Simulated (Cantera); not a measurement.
Input: 1 mol SiC, 2.3 mol CO2, 290 mol N2, at 7.90 Pa.

Equilibrium computed with Cantera from the NASA thermochemical tables; the gas is ideal and each condensed phase is pure. Candidate condensed phases: C, Si, SiC, SiO2, Si2N2O, Si3N4; 34 gas species. The tables hold silica as quartz up to 1696 K and as liquid above; real silica turns to tridymite and cristobalite and melts near 1996 K. Equilibrium is a limit: real reactors are often held back by kinetics, nucleation or transport.

x: gas mole fraction; n: condensed amount in mol.

```csv
T (K),x N2,x CO,x SiO,x CO2,x O,x NO,n SiO2(β-quartz)
1450,0.986,0.0112,0.00239,9.57e-6,[?],5.02e-10,0.297
1500,0.986,0.0112,0.00242,3.88e-5,[?],5.70e-9,0.289
1550,0.986,0.0111,0.00252,0.000138,[?],5.37e-8,0.259
1600,0.986,0.0108,0.00280,0.000417,[?],4.09e-7,0.177
1650,0.985,0.0102,0.00340,0.00101,[?],2.45e-6,0
1700,0.985,0.0102,0.00340,0.00101,[?],5.39e-6,0
1750,0.985,0.0102,0.00340,0.000991,[?],1.12e-5,0
1800,0.985,0.0103,0.00339,0.000956,[?],2.19e-5,0
1850,0.985,0.0103,0.00339,0.000884,[?],3.92e-5,0
1900,0.985,0.0104,0.00339,0.000762,[?],6.29e-5,0
1950,0.985,0.0106,0.00339,0.000594,[?],8.80e-5,0
```

Problem. Fill in the missing entries.

Solution. 
- 1450, x O: 4.89e-11
- 1500, x O: 8.71e-10
- 1550, x O: 1.25e-8
- 1600, x O: 1.41e-7
- 1650, x O: 1.23e-6
- 1700, x O: 3.83e-6
- 1750, x O: 1.11e-5
- 1800, x O: 2.95e-5
- 1850, x O: 7.11e-5
- 1900, x O: 0.000151
- 1950, x O: 0.000275
